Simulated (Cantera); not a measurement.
Charge: 1 mol S, 0.41 mol H2O, held at 1400 K and 0.133 bar.

Equilibrium computed with Cantera from the NASA thermochemical tables; the gas is ideal and each condensed phase is pure. Candidate condensed phases: H2O, H2SO4, S; 19 gas species. Equilibrium is a limit: real reactors are often held back by kinetics, nucleation or transport.

Base state: S2 0.474, H2O 0.318, H2S 0.0818, SO2 0.0650, H2 0.0533, S2O 0.00450, SH 0.00168, SO 0.00150 (mole fractions); condensed: gas only.

### Question
What changes in the equilibrium state with this change: S replaced by SF6?

### Answer
| species | before | after |
|---|---|---|
| HF | 0 | 0.428 |
| SF6 | 0 | 0.389 |
| SO2F2 | 0 | 0.0981 |
| S2 | 0.474 | <1e-9 |
| H2O | 0.318 | <1e-9 |
| H2S | 0.0818 | <1e-9 |
| H2 | 0.0533 | <1e-9 |
| F | 0 | 0.0431 |
| SF4 | 0 | 0.0301 |
| SO2 | 0.0650 | 2.16e-5 |
| O2 | <1e-9 | 0.00663 |
| SOF2 | 0 | 0.00455 |
The tables' values for SOF2, SF5, SF3 are old estimates; treat these amounts as uncertain.

### Question
What changes in the equilibrium state with this change: pressure from 0.133 bar to 0.760 bar?

### Answer
| species | before | after |
|---|---|---|
| S2 | 0.474 | 0.460 |
| H2O | 0.318 | 0.312 |
| H2S | 0.0818 | 0.116 |
| H2 | 0.0533 | 0.0322 |
| SO2 | 0.0650 | 0.0705 |
| S | 2.21e-5 | 9.14e-6 |
| S2O | 0.00450 | 0.00708 |
